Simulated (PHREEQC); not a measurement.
PHREEQC input (ion-association model, phreeqc.dat):

```
SOLUTION 1
  temp 25
  units mmol/kgw
  pH 7 charge
  Br 1.8
  Cl 96.124
  Ca 0.062
  Mg 48
END
```

Output (species under 1e-10 mol/kgw left out):

```
Initial solution 1.

-----------------------------Solution composition------------------------------

	Elements           Molality       Moles

	Br                1.800e-03   1.800e-03
	Ca                6.200e-05   6.200e-05
	Cl                9.612e-02   9.612e-02
	Mg                4.800e-02   4.800e-02

----------------------------Description of solution----------------------------

                                       pH  =   2.836      Charge balance
                                       pe  =   4.000
    Specific Conductance (µS/cm,  25°C)  = 9897
                        Density (g/cm³)  =   1.00095
                               Volume (L)  =   1.00377
                        Activity of water  =   0.997
                 Ionic strength (mol/kgw)  =   1.460e-01
                       Mass of water (kg)  =   1.000e+00
                 Total alkalinity (eq/kg)  =  -1.800e-03
                       Temperature (°C)  =  25.00
                  Electrical balance (eq)  =   4.374e-15
 Percent error, 100*(Cat-|An|)/(Cat+|An|)  =   0.00
                               Iterations  =   6
                                  Total H  = 1.110142e+02
                                  Total O  = 5.550622e+01

----------------------------Distribution of species----------------------------

                                               Log       Log       Log    mole V
   Species          Molality    Activity  Molality  Activity     Gamma  cm³/mol

   H+              1.800e-03   1.458e-03    -2.745    -2.836    -0.092      0.00
   H2O             5.551e+01   9.975e-01     1.744    -0.001     0.000     18.07
Br            1.800e-03
   Br-             1.800e-03   1.299e-03    -2.745    -2.886    -0.142     24.87
Ca            6.200e-05
   Ca+2            6.200e-05   2.175e-05    -4.208    -4.662    -0.455    -17.32
Cl            9.612e-02
   Cl-             9.612e-02   7.103e-02    -1.017    -1.149    -0.131     18.40
Mg            4.800e-02
   Mg+2            4.800e-02   1.775e-02    -1.319    -1.751    -0.432    -21.02

------------------------------Saturation indices-------------------------------

  Phase               SI** log IAP   log K(298 K,   1 atm)

  H2(g)           -13.72    -16.82   -3.10  H2
  H2O(g)           -1.50     -0.00    1.50  H2O
  O2(g)           -55.84    -58.74   -2.89  O2

**For a gas, SI = log10(fugacity). Fugacity = pressure * phi / 1 atm.
  For ideal gases, phi = 1.
```

No solid was allowed to form. Complexes and solids missing from the database can't appear. Rows of some solids may be left out of the saturation table. The pe isn't typed and stays at its default of 4, so the indices of metals, sulfur and redox gases mean little.
